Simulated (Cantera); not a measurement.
**Ignition delay**

Mixture: 4.48 % C2H4, 14.9 % O2, 80.6 % N2, equivalence ratio 0.90, at 1.01 bar, adiabatic and at constant volume. Ignition delay is the time to a rise of 400 K.

Model: GRI-Mech 3.0 (53 species, 325 reactions), integrated in Cantera. GRI-Mech 3.0 was tuned for natural gas; its chemistry of ethylene as a main component is partial and can be far from experiment.

| T0 (K) | delay (ms) |
|---|---|
| 1275 | 0.153 |
| 1375 | 0.0719 |
| 1475 | 0.0431 |
| 1575 | 0.0289 |
| 1675 | 0.0207 |
| 1775 | 0.0155 |
| 1875 | 0.0120 |
| 1975 | 0.00945 |

```yaml
apparent activation energy between 1775 and 1975 K: 72 kJ/mol
```
